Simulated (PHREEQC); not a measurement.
## Geothermal or formation water: an equilibrium model

Synthetic water in mmol/kgw, 40 °C, pH 6.34:

```
constituent           mmol/kgw
--------------------  --------
Na                         115
K                         3.33
Ca                       0.307
Mg                        3.12
Cl                         110
S(6)                      7.22
Alkalinity (meq/kgw)   0.00224
Br                      0.0158
```

Valence states are taken as typed.

Computed with PHREEQC (Pitzer model, pitzer.dat).

Q: Give the saturation index SI = log(IAP/K) of Thenardite (Na2SO4), Magnesite (MgCO3), before anything precipitates. Which could form?

A: Thenardite -4.47; Magnesite -4.64. All of them are undersaturated. (pH 6.34.)

Constants without temperature data keep their 25 °C values here.
